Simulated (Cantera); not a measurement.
SiO2 + Si + N2 (sublimation and decomposition of ceramics)

Input: 1 mol SiO2, 0.0045 mol Si, a varied amount of N2, equilibrated at 1330 Pa.

Method: chemical equilibrium by Gibbs-energy minimisation in Cantera with the NASA 1993 tables (ideal gas, pure condensed phases). Candidate condensed phases: Si, SiO2, Si2N2O, Si3N4; 16 gas species. N2 is the only nitrogen source here; it is nearly inert below about 1500 K, so the nitride shown seldom forms there in practice. Mutual solubility and eutectic melting of coexisting phases are not modelled. The tables hold silica as quartz up to 1696 K and as liquid above; real silica turns to tridymite and cristobalite and melts near 1996 K. Kinetics and transport are ignored.

Stable condensed phases:

```
T in °C \ n(N2) in mol
         0.048 0.081  0.14  0.23  0.38  0.64   1.1   1.8   3.1   5.1   8.6
   2125      A     A     A     A     A     A     A     A     A     A     B
   2025      A     A     A     A     A     A     A     A     A     A     A
   1925      A     A     A     A     A     A     A     A     A     A     A
   1825      A     A     A     A     A     A     A     A     A     A     A
   1725      A     A     A     A     A     A     A     A     A     A     A
   1625      A     A     A     A     A     A     A     A     A     A     A
   1525      A     A     A     A     A     A     A     A     A     A     A
   1425      C     C     A     A     A     A     A     A     A     A     A
   1325      C     C     C     C     C     C     A     A     A     A     A
   1225      C     C     C     C     C     C     C     C     C     C     C
```

A: SiO2; B: gas only; C: SiO2 + Si2N2O.
